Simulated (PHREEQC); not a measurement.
KOH is added in steps, without added water, to 1 kg of water holding 0.0067 mol/kgw SrCl2, 0.044 mol/kgw Na2SO4 and 0.00011 mol/kgw KCl, at 25 °C. O2 is buffered at 0.21 atm. No CO2 enters from the air. Solids allowed: Celestite, Halite, Sylvite. Others were left out.

Base run: PHREEQC, ion-association model, phreeqc.dat. Each further column changes one thing. The table gives Celestite (mol).

```csv
KOH added (mol),base,SrCl2 from 0.0067 to 0.00737 mol/kgw,SrCl2 from 0.0067 to 0.00603 mol/kgw
0,0.00661,0.00728,0.00594
0.0004219,0.00661,0.00728,0.00594
0.0007031,0.00661,0.00728,0.00594
0.001125,0.00661,0.00728,0.00594
0.001547,0.00661,0.00728,0.00594
0.001828,0.00661,0.00728,0.00594
0.00225,0.00661,0.00728,0.00594
0.002672,0.00661,0.00728,0.00594
0.002953,0.00661,0.00728,0.00594
0.003375,0.00661,0.00728,0.00594
0.003797,0.00661,0.00728,0.00594
0.004078,0.00661,0.00728,0.00594
0.0045,0.00661,0.00728,0.00594
```
